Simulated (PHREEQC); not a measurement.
PHREEQC input (Pitzer model, pitzer.dat):

```
SOLUTION 1
  temp 26
  units mol/kgw
  pH 7 charge
  Cl 0.94
  Sr 0.17
  Br 0.28
  K 0.28
END
```

Output (species under 1e-08 mol/kgw left out):

```
Initial solution 1.

-----------------------------Solution composition------------------------------

	Elements           Molality       Moles

	Br                2.800e-01   2.800e-01
	Cl                9.400e-01   9.400e-01
	K                 2.800e-01   2.800e-01
	Sr                1.700e-01   1.700e-01

----------------------------Description of solution----------------------------

                                       pH  =   0.200      Charge balance
                                       pe  =   4.000
    Specific Conductance (µS/cm,  26°C)  = 200897
                        Density (g/cm³)  =   1.05219
                               Volume (L)  =   1.02847
                        Activity of water  =   0.960
                 Ionic strength (mol/kgw)  =   1.390e+00
                       Mass of water (kg)  =   1.000e+00
                 Total alkalinity (eq/kg)  =  -6.000e-01
                       Temperature (°C)  =  26.00
                  Electrical balance (eq)  =   5.551e-17
 Percent error, 100*(Cat-|An|)/(Cat+|An|)  =   0.00
                               Iterations  =  16
                         Gamma iterations  =   4
                      Osmotic coefficient  =   0.99766
                         Density of water  =   0.99678
                                  Total H  = 1.116124e+02
                                  Total O  = 5.550622e+01

----------------------------Distribution of species----------------------------

                                                    MacInnes  MacInnes
                                MacInnes       Log       Log       Log    mole V
   Species          Molality    Activity  Molality  Activity     Gamma  cm³/mol

   H+              6.000e-01   6.303e-01    -0.222    -0.200     0.021      0.00
   H2O             5.551e+01   9.600e-01     1.744    -0.018     0.000     18.07
Br            2.800e-01
   Br-             2.800e-01   1.763e-01    -0.553    -0.754    -0.201     25.62
Cl            9.400e-01
   Cl-             9.400e-01   5.524e-01    -0.027    -0.258    -0.231     19.13
K             2.800e-01
   K+              2.800e-01   2.012e-01    -0.553    -0.696    -0.144     10.07
Sr            1.700e-01
   Sr+2            1.700e-01   4.981e-02    -0.770    -1.303    -0.533    -16.09

------------------------------Saturation indices-------------------------------

  Phase               SI** log IAP   log K(299 K,   1 atm)

  H2O(g)           -1.49     -0.02    1.48  H2O
  Sylvite          -1.87     -0.95    0.91  KCl

**For a gas, SI = log10(fugacity). Fugacity = pressure * phi / 1 atm.
  For ideal gases, phi = 1.
```

No solid was allowed to form. Species that the database lacks are ignored. In brines, pH and single-ion activities rest on the MacInnes convention. Rows of some solids may be left out of the saturation table. The pe isn't typed and stays at its default of 4, so the indices of metals, sulfur and redox gases mean little.
